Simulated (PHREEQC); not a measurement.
Part of a PHREEQC output (ion-association model, phreeqc.dat) (species under 1e-09 mol/kgw left out):

```
Initial solution 1.

-----------------------------Solution composition------------------------------

	Elements           Molality       Moles

	Na                5.000e-01   5.000e-01
	P                 2.100e-03   2.100e-03
	S(6)              2.500e-01   2.500e-01

----------------------------Description of solution----------------------------

                                       pH  =   3.958      Charge balance
                                       pe  =   4.000
    Specific Conductance (µS/cm,  85°C)  = 72692
                        Density (g/cm³)  =   0.99822
                               Volume (L)  =   1.03757
                        Activity of water  =   0.989
                 Ionic strength (mol/kgw)  =   5.867e-01
                       Mass of water (kg)  =   1.000e+00
                 Total alkalinity (eq/kg)  =  -2.100e-03
                       Temperature (°C)  =  85.00
                  Electrical balance (eq)  =  -1.964e-13
 Percent error, 100*(Cat-|An|)/(Cat+|An|)  =  -0.00
                               Iterations  =   8
                                  Total H  = 1.110187e+02
                                  Total O  = 5.651462e+01

----------------------------Distribution of species----------------------------

                                               Log       Log       Log    mole V
   Species          Molality    Activity  Molality  Activity     Gamma  cm³/mol

   H+              1.496e-04   1.102e-04    -3.825    -3.958    -0.133      0.00
   OH-             4.899e-09   2.872e-09    -8.310    -8.542    -0.232     -3.03
   H2O             5.551e+01   9.886e-01     1.744    -0.005     0.000     18.60
Na            5.000e-01
   Na+             4.192e-01   2.855e-01    -0.378    -0.544    -0.167      0.92
   NaSO4-          8.076e-02   5.283e-02    -1.093    -1.277    -0.184     16.79
   NaHPO4-         8.541e-07   5.588e-07    -6.068    -6.253    -0.184    109.20
P             2.100e-03
   H2PO4-          2.059e-03   1.347e-03    -2.686    -2.871    -0.184     33.56
   H3PO4           3.464e-05   3.965e-05    -4.460    -4.402     0.059     49.16
   HPO4-2          5.915e-06   1.004e-06    -5.228    -5.998    -0.770      7.10
   NaHPO4-         8.541e-07   5.588e-07    -6.068    -6.253    -0.184    109.20
S(6)          2.500e-01
   SO4-2           1.673e-01   2.690e-02    -0.776    -1.570    -0.794     19.52
   NaSO4-          8.076e-02   5.283e-02    -1.093    -1.277    -0.184     16.79
   HSO4-           1.923e-03   1.364e-03    -2.716    -2.865    -0.149     42.31

------------------------------Saturation indices-------------------------------

  Phase               SI** log IAP   log K(358 K,   1 atm)

  H2(g)           -16.16    -19.28   -3.12  H2
  H2O(g)           -0.25     -0.00    0.25  H2O
  O2(g)           -34.60    -37.71   -3.11  O2

**For a gas, SI = log10(fugacity). Fugacity = pressure * phi / 1 atm.
  For ideal gases, phi = 1.
```

Q: What share of the P does its main species hold, and what mean charge does dissolved P carry?

A: H2PO4- holds 98 % of the P; over all its species the charge per P is -0.99.

No solid was allowed to form. Away from 25 °C the constants follow the database's enthalpies or fits; those with neither stay at their 25 °C values. Rows of some solids may be left out of the saturation table. The pe isn't typed and stays at its default of 4, so the indices of metals, sulfur and redox gases mean little. Solids whose constants lack an enthalpy keep their 25 °C log K in the table.
